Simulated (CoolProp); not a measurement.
A single-stage vapour-compression cycle with the fluid: evaporating at 303.15 K (dew point), condensing at 341.15 K (bubble point), superheat 8 K, subcooling 0 K, compressor efficiency 0.9, no pressure losses. The same conditions are run with several fluids, on thermodynamics alone (safety and materials aside).

The numbers come from the reference Helmholtz-energy equation of state of each fluid (1-butene: Lemmon 2005; R21: Platzer 1990; hydrogen sulfide: Lemmon 2006; R141b: Lemmon 2006; acetone: Lemmon 2006; n-butane: Bücker 2006) in CoolProp. The equations of Platzer and Polt are older, rougher fits.

```tsv
fluid	cooling COP	pressure ratio	discharge temperature (K)	refrigerating effect (kJ/kg)	volumetric capacity (kJ/m³)
1-butene	?	2.66	348.9	275	2250
R21	?	2.98	367.0	191	?
hydrogen sulfide	5.25	2.23	388.2	?	?
R141b	6.32	3.27	352.1	?	815
acetone	6.46	3.95	365.2	456	399
n-butane	5.92	2.73	344.7	272	1880
```

Q: Some entries are withheld; supply them.

A: 
- 1-butene, cooling COP: 5.94
- R21, cooling COP: 6.27
- R21, volumetric capacity (kJ/m³): 1730
- hydrogen sulfide, refrigerating effect (kJ/kg): 321
- hydrogen sulfide, volumetric capacity (kJ/m³): 11700
- R141b, refrigerating effect (kJ/kg): 185
